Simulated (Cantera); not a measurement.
What does this Cantera script print?

```python
import numpy as np
import cantera as ct

gas = ct.Solution("gri30.yaml")
gas.TPX = 1275, 500000, {'C2H6': 0.015, 'O2': 0.1, 'N2': 1}
reactor = ct.IdealGasConstPressureReactor(gas, energy="off", clone=False)
net = ct.ReactorNet([reactor])
net.rtol, net.atol = 1e-08, 1e-18
show = ['C2H6', 'O2', 'NO', 'O', 'H2O']
times = np.geomspace(1e-06, 30, 10)

steps = ct.SolutionArray(gas, extra=["t"])
rows = []
print(f"{'t/s':>10s}{'T/K':>9s}{'P/Pa':>11s}" + "".join(f"{s:>11s}" for s in show))
for t in times:
    while net.time < t:
        t_next = net.step()
        steps.append(gas.state, t=t_next)
    rows.append([np.interp(t, steps.t, y) for y in (steps.T, steps.P, *steps(*show).X.T)])
    print(f"{t:10.3e}{rows[-1][0]:9.1f}{rows[-1][1]:11.4g}" + "".join(f"{x:11.3e}" for x in rows[-1][2:]))
rate = np.gradient(steps.T, steps.t)
print("integrator steps:", len(steps.t))
if steps.T.max() > steps.T[0] + 200:
    print(f"time of steepest temperature rise: {steps.t[rate.argmax()]:.4e} s")
gas.TPX = 1275, 500000, {'C2H6': 0.015, 'O2': 0.1, 'N2': 1}
gas.equilibrate("TP")
print(f"equilibrium (TP): T = {gas.T:.1f} K  " + "  ".join(f"{s} {gas[s].X[0]:.3e}" for s in show))
```

Output:

```
       t/s      T/K       P/Pa       C2H6         O2         NO          O        H2O
 1.000e-06   1275.0      5e+05  1.345e-02  8.969e-02  3.500e-20  9.493e-11  6.546e-10
 6.773e-06   1275.0      5e+05  1.345e-02  8.969e-02  3.634e-18  1.157e-09  5.223e-08
 4.588e-05   1275.0      5e+05  1.343e-02  8.967e-02  5.464e-16  1.380e-08  4.739e-06
 3.107e-04   1275.0      5e+05  1.227e-02  8.900e-02  2.325e-13  1.761e-07  7.905e-04
 2.105e-03   1275.0      5e+05  5.546e-18  4.606e-02  4.135e-08  2.662e-05  3.982e-02
 1.425e-02   1275.0      5e+05  3.177e-31  4.244e-02  5.806e-08  6.574e-07  4.007e-02
 9.655e-02   1275.0      5e+05  1.580e-28  4.232e-02  7.461e-08  1.872e-08  4.009e-02
 6.539e-01   1275.0      5e+05  2.504e-37  4.232e-02  7.562e-08  1.047e-08  4.009e-02
 4.429e+00   1275.0      5e+05  2.375e-37  4.232e-02  7.600e-08  1.034e-08  4.009e-02
 3.000e+01   1275.0      5e+05  1.722e-37  4.232e-02  7.826e-08  1.034e-08  4.009e-02
integrator steps: 2200
equilibrium (TP): T = 1275.0 K  C2H6 3.980e-64  O2 4.223e-02  NO 1.607e-04  O 1.033e-08  H2O 4.009e-02
```

Computed with Cantera and GRI-Mech 3.0 (53 species, 325 reactions). The temperature is held fixed by assumption; the heat of reaction is taken as removed at once.
